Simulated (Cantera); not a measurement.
Feed: 1 mol SF6, 2.7 mol H2O, 0.74 mol N2, at 28.0 Pa.

Cantera equilibrium calculation (NASA polynomials, part measured and part estimated; ideal gas, pure solids and liquids). Candidate condensed phases: H2O, H2SO4, S; 62 gas species. The tables' values for SOF2 are old estimates; treat these amounts as uncertain. Equilibrium is a limit: real reactors are often held back by kinetics, nucleation or transport. All values below are at 1473 K.

Base state: HF 0.669, SO2 0.123, N2 0.0915, F 0.0723, O2 0.0435, SO2F2 0.000492, SOF2 0.000480, NO 0.000166 (mole fractions); condensed: gas only.

### Question
What changes in the equilibrium state with this change: pressure from 28.0 Pa to 11.0 bar?

### Answer
```
species    before     after
-------  --------  --------
HF          0.669     0.722
N2         0.0915    0.0988
SO2         0.123    0.0908
F          0.0723   1.93e-5
SO2F2    0.000492    0.0399
O2         0.0435    0.0454
H2F2      1.67e-9   7.65e-5
O         3.48e-5   1.79e-7
SO3       1.84e-5   0.00276
SOF2     0.000480  0.000192
```
